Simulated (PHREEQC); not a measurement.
Part of a PHREEQC output (ion-association model, phreeqc.dat) (species under 1e-09 mol/kgw left out):

```
Initial solution 1.

-----------------------------Solution composition------------------------------

	Elements           Molality       Moles

	Cu(2)             2.300e-04   2.300e-04
	N(5)              1.689e-01   1.689e-01
	Pb                4.200e-03   4.200e-03

----------------------------Description of solution----------------------------

                                       pH  =   0.895      Charge balance
                                       pe  =   4.000
    Specific Conductance (µS/cm,  55°C)  = 95225
                        Density (g/cm³)  =   0.99188
                               Volume (L)  =   1.01979
                        Activity of water  =   0.994
                 Ionic strength (mol/kgw)  =   1.698e-01
                       Mass of water (kg)  =   1.000e+00
                 Total alkalinity (eq/kg)  =  -1.600e-01
                       Temperature (°C)  =  55.00
                  Electrical balance (eq)  =   5.535e-17
 Percent error, 100*(Cat-|An|)/(Cat+|An|)  =   0.00
                               Iterations  =  11
                                  Total H  = 1.111724e+02
                                  Total O  = 5.601280e+01

----------------------------Distribution of species----------------------------

                                               Log       Log       Log    mole V
   Species          Molality    Activity  Molality  Activity     Gamma  cm³/mol

   H+              1.600e-01   1.272e-01    -0.796    -0.895    -0.099      0.00
   H2O             5.551e+01   9.944e-01     1.744    -0.002     0.000     18.28
Cu(2)         2.300e-04
   Cu+2            2.300e-04   7.478e-05    -3.638    -4.126    -0.488    -26.22
N(5)          1.689e-01
   NO3-            1.671e-01   1.163e-01    -0.777    -0.935    -0.158     31.81
   PbNO3+          1.729e-03   1.282e-03    -2.762    -2.892    -0.130     (0)
Pb            4.200e-03
   Pb+2            2.471e-03   7.453e-04    -2.607    -3.128    -0.520    -14.95
   PbNO3+          1.729e-03   1.282e-03    -2.762    -2.892    -0.130     (0)

------------------------------Saturation indices-------------------------------

  Phase               SI** log IAP   log K(328 K,   1 atm)

  H2(g)            -9.92    -13.06   -3.14  H2
  H2O(g)           -0.81     -0.00    0.81  H2O
  O2(g)           -54.42    -57.47   -3.05  O2
  Pb(OH)2          -8.55     -1.34    7.21  Pb(OH)2

**For a gas, SI = log10(fugacity). Fugacity = pressure * phi / 1 atm.
  For ideal gases, phi = 1.
```

Problem. What share of the Pb does its main species hold, and what mean charge does dissolved Pb carry?

Solution. Pb+2 holds 59 % of the Pb; over all its species the charge per Pb is 1.59.

This is a speciation only: nothing precipitates in the calculation. Away from 25 °C the constants follow the database's enthalpies or fits; those with neither stay at their 25 °C values. Rows of some solids may be left out of the saturation table. The pe isn't typed and stays at its default of 4, so the indices of metals, sulfur and redox gases mean little. Solids whose constants lack an enthalpy keep their 25 °C log K in the table.
